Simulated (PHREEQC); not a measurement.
PHREEQC input (ion-association model, wateq4f.dat):

```
SOLUTION 1
  temp 70
  units mol/kgw
  pH 7 charge
  Cl 0.096136
  Al 0.032
  N(5) 0.00114
  Ca 0.00057
  Ni 6.8e-05
END
```

Output (species under 1e-10 mol/kgw left out):

```
Initial solution 1.

-----------------------------Solution composition------------------------------

	Elements           Molality       Moles

	Al                3.200e-02   3.200e-02
	Ca                5.700e-04   5.700e-04
	Cl                9.614e-02   9.614e-02
	N(5)              1.140e-03   1.140e-03
	Ni                6.800e-05   6.800e-05

----------------------------Description of solution----------------------------

                                       pH  =   2.910      Charge balance
                                       pe  =   4.000
                        Activity of water  =   0.998
                 Ionic strength (mol/kgw)  =   1.908e-01
                       Mass of water (kg)  =   1.000e+00
                 Total alkalinity (eq/kg)  =  -2.928e-15
                       Temperature (°C)  =  70.00
                  Electrical balance (eq)  =  -3.055e-15
 Percent error, 100*(Cat-|An|)/(Cat+|An|)  =  -0.00
                               Iterations  =  13
                                  Total H  = 1.110156e+02
                                  Total O  = 5.551120e+01

----------------------------Distribution of species----------------------------

                                               Log       Log       Log    mole V
   Species          Molality    Activity  Molality  Activity     Gamma  cm³/mol

   H+              1.567e-03   1.230e-03    -2.805    -2.910    -0.105      0.00
   OH-             1.811e-10   1.250e-10    -9.742    -9.903    -0.161     (0)
   H2O             5.551e+01   9.978e-01     1.744    -0.001     0.000     18.43
Al            3.200e-02
   Al+3            3.051e-02   3.463e-03    -1.516    -2.460    -0.945     (0)
   AlOH+2          1.422e-03   4.064e-04    -2.847    -3.391    -0.544     (0)
   Al(OH)2+        7.243e-05   5.296e-05    -4.140    -4.276    -0.136     (0)
   Al(OH)3         6.922e-08   7.233e-08    -7.160    -7.141     0.019     (0)
   Al(OH)4-        4.596e-10   3.278e-10    -9.338    -9.484    -0.147     (0)
Ca            5.700e-04
   Ca+2            5.700e-04   1.679e-04    -3.244    -3.775    -0.531     (0)
Cl            9.614e-02
   Cl-             9.613e-02   6.679e-02    -1.017    -1.175    -0.158     (0)
   NiCl+           4.096e-06   2.983e-06    -5.388    -5.525    -0.138     (0)
   NiCl2           6.922e-07   7.233e-07    -6.160    -6.141     0.019     (0)
N(5)          1.140e-03
   NO3-            1.140e-03   7.721e-04    -2.943    -3.112    -0.169     (0)
Ni            6.800e-05
   Ni+2            6.321e-05   1.778e-05    -4.199    -4.750    -0.551     (0)
   NiCl+           4.096e-06   2.983e-06    -5.388    -5.525    -0.138     (0)
   NiCl2           6.922e-07   7.233e-07    -6.160    -6.141     0.019     (0)

------------------------------Saturation indices-------------------------------

  Phase               SI** log IAP   log K(343 K,   1 atm)

  Al(OH)3(a)       -1.99      6.27    8.25  Al(OH)3
  Boehmite          0.39      6.27    5.88  AlOOH
  Bunsenite        -9.08      1.07   10.15  NiO
  Diaspore          1.76      6.27    4.51  AlOOH
  Gibbsite          0.35      6.27    5.92  Al(OH)3
  H2(g)           -13.82    -17.14   -3.32  H2
  H2O(g)           -0.50     -0.00    0.50  H2O
  Ni(OH)2         -12.66      1.07   13.73  Ni(OH)2
  O2(g)           -42.40    -45.49   -3.09  O2
  Portlandite     -17.78      2.04   19.82  Ca(OH)2

**For a gas, SI = log10(fugacity). Fugacity = pressure * phi / 1 atm.
  For ideal gases, phi = 1.
```

Precipitation was switched off in this run. Examples of supersaturated solids here: Boehmite (slow to form), Gibbsite (slow to form). Others may be too. Complexes and solids missing from the database can't appear. At this temperature some constants are extrapolated from 25 °C, and those without enthalpy data are left unchanged. Rows of some solids may be left out of the saturation table. The pe isn't typed and stays at its default of 4, so the indices of metals, sulfur and redox gases mean little. Solids whose constants lack an enthalpy keep their 25 °C log K in the table.
